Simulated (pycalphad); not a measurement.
An equivalent pycalphad script:

```python
from pycalphad import Database, equilibrium, calculate, variables as v
import numpy as np
db = Database('COST507.tdb')
comps = ['HF', 'B', 'VA']
phases = ['B2M', 'BCC_A2', 'BETA_RHOMBO_B', 'BM', 'HCP_A3', 'LIQUID']
eq = equilibrium(db, comps, phases, {v.X('B'): 0.0953, v.T: np.arange(3400, 499, -50), v.P: 101325, v.N: 1}, output=['HM', 'SM'])
```

All values are pycalphad results on the COST 507 light-alloy database (1999) (1 atm), not direct measurements. The data set is of 1999 and partly superseded. Phase fractions are per mole of atoms. Kinetics are ignored, which matters at the lower temperatures.

Results at three of the temperatures:

```
T = 3350.00 K, P = 101325 Pa, N = 1 mol of atoms
G = -317344 J/mol, H = 131226 J/mol, S = 133.90 J/(mol K)  (SER reference)
chemical potentials (J/mol): Hf -314350, B -345774
phase             fraction      x(Hf)       x(B)
LIQUID              1.0000     0.9047     0.0953
```

```
T = 1000.00 K, P = 101325 Pa, N = 1 mol of atoms
G = -67970 J/mol, H = 4077 J/mol, S = 72.05 J/(mol K)  (SER reference)
chemical potentials (J/mol): Hf -57272, B -169524
phase             fraction      x(Hf)       x(B)
HCP_A3              0.8097     0.9998   0.000194
BM                  0.1903     0.5000     0.5000
```

```
T = 900.00 K, P = 101325 Pa, N = 1 mol of atoms
G = -60922 J/mol, H = 1064 J/mol, S = 68.87 J/(mol K)  (SER reference)
chemical potentials (J/mol): Hf -49721, B -167252
phase             fraction      x(Hf)       x(B)
HCP_A3              0.8095     0.9999    7.6e-05
BM                  0.1905     0.5000     0.5000
```

Changes of the phase set, refined by bisection:

```tsv
T (°C)	phases above	phases below
2042.2	LIQUID	BCC_A2 + LIQUID
1880.5	BCC_A2 + LIQUID	BCC_A2 + BM
1790.7	BCC_A2 + BM	BM + HCP_A3
```

Database names, with the compositions (at.%) that they take in these runs: BM: Hf 50 B 50. BCC_A2 is bcc; HCP_A3 is hcp.
